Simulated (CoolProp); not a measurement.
The fluid at 293.15 K and 1.6 MPa expands adiabatically to 0.136 MPa with isentropic efficiency 0.7. The same conditions are run with several fluids, on thermodynamics alone (safety and materials aside).

The numbers come from the reference Helmholtz-energy equation of state of each fluid (CF4 (R14): Platzer 1990; C2F6 (R116): Lemmon 2006; CHF3 (R23): Penoncello 2003; oxygen: Schmidt 1985) in CoolProp. The equations of Platzer and Polt are older, rougher fits.

Q: Rank CF4 (R14), C2F6 (R116), CHF3 (R23), oxygen by work (kJ/kg), highest first.

A: oxygen (93.0), CHF3 (R23) (43.3), CF4 (R14) (38.0), C2F6 (R116) (24.2)

```csv
fluid,final temperature (K),final density (kg/m³)
CF4 (R14),224.2,6.50
C2F6 (R116),243.7,9.53
CHF3 (R23),207.0,5.76
oxygen,187.6,2.80
```
